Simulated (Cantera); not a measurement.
An adiabatic, constant-pressure homogeneous reactor starts with C2H4 : O2 : N2 = 1 : 2 : 19.4 (molar parts), at 975 K and 290000 Pa. Integrator tolerance rtol = 1e-08.

Model: GRI-Mech 3.0 (53 species, 325 reactions), integrated in Cantera. GRI-Mech 3.0 was tuned for natural gas; its chemistry of ethylene as a main component is partial and can be far from experiment. Below about 1000 K GRI-Mech 3.0 lacks low-temperature oxidation paths.

Question: What does this change do: 2 parts H2O added?

Answer: 
| quantity | before | after |
|---|---|---|
| time of steepest temperature rise | 0.698 s | 0.176 s |
| temperature at 4.00 s | 1907 K | 1825 K |
| equilibrium temperature | 1907 K | 1825 K |
| x(C2H4) at 4.00 s | <1e-12 (gas-phase equilibrium <1e-12) | <1e-12 (gas-phase equilibrium <1e-12) |
| x(O2) at 4.00 s | 2.80e-8 (gas-phase equilibrium 2.80e-8) | 1.81e-8 (gas-phase equilibrium 1.81e-8) |
| x(H2O2) at 4.00 s | 2.20e-11 (gas-phase equilibrium 2.20e-11) | 2.74e-11 (gas-phase equilibrium 2.74e-11) |
| x(N2O) at 4.00 s | 2.32e-10 (gas-phase equilibrium 2.18e-10) | 1.58e-10 (gas-phase equilibrium 1.26e-10) |
| x(HO2) at 4.00 s | 1.32e-11 (gas-phase equilibrium 1.32e-11) | 9.47e-12 (gas-phase equilibrium 9.47e-12) |
| x(C2H2) at 4.00 s | <1e-12 (gas-phase equilibrium <1e-12) | <1e-12 (gas-phase equilibrium <1e-12) |
| x(HCN) at 4.00 s | 3.87e-8 (gas-phase equilibrium 2.77e-8) | 3.34e-8 (gas-phase equilibrium 1.40e-8) |
